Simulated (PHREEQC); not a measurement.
Predominance of Cd at 25 °C: total Cd 6e-05 mol/kgw, in an inert sodium salt; pH is set by adding NaOH or an inert acid, and the ionic strength runs from 0.010 to 0.54 mol/kgw over the map. No CO2 enters from the air. The second axis is log10 of total C(4) in mol/kgw; Cd is present as Cd, under 0.21 atm of O2. Solids allowed: Cd(OH)2, Otavite. Others were left out.  Each point names the form that holds most of the Cd.

The numbers come from PHREEQC with the ion-association model, wateq4f.dat.

```
log total C(4) | pH from 4 to 13 in steps of 0.75
    -1 | 1  1  2  2  2  2  2  2  2  2  2  3  3
 -1.42 | 1  1  1  2  2  2  2  2  2  2  2  3  3
 -1.83 | 1  1  1  2  2  2  2  2  2  2  2  3  3
 -2.25 | 1  1  1  2  2  2  2  2  2  2  2  3  3
 -2.67 | 1  1  1  2  2  2  2  2  2  2  3  3  3
 -3.08 | 1  1  1  1  2  2  2  2  2  2  3  3  3
  -3.5 | 1  1  1  1  2  2  2  2  2  2  3  3  3
 -3.92 | 1  1  1  1  1  2  2  2  2  3  3  3  3
 -4.33 | 1  1  1  1  1  1  2  2  2  3  3  3  3
 -4.75 | 1  1  1  1  1  1  1  1  3  3  3  3  3
 -5.17 | 1  1  1  1  1  1  1  3  3  3  3  3  3
 -5.58 | 1  1  1  1  1  1  1  3  3  3  3  3  3
    -6 | 1  1  1  1  1  1  1  3  3  3  3  3  3
```

Key: 1 = Cd+2, 2 = Otavite (solid), 3 = Cd(OH)2 (solid).

Phases and species missing from the database can't appear, and slow reactions may keep a real system off this map.
